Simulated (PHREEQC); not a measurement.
A solution holds 0.0007 mol/kgw NaAsO2 and 0.0023 mol/kgw Na3PO4, at 25 °C. Closed to the air; pH follows from the charge balance.

Model: ion-association model, wateq4f.dat, run in PHREEQC.

This is a speciation only: nothing precipitates in the calculation.

Q: Predict the pH.

A: pH 11.26.

Q: In which forms is P present?

A: HPO4-2 87 %, PO4-3 12 %, NaHPO4- 0.9 % of the P.

Species that the database lacks are ignored. H3PO4, which wateq4f.dat lacks, is added to it with the constant of phreeqc.dat.
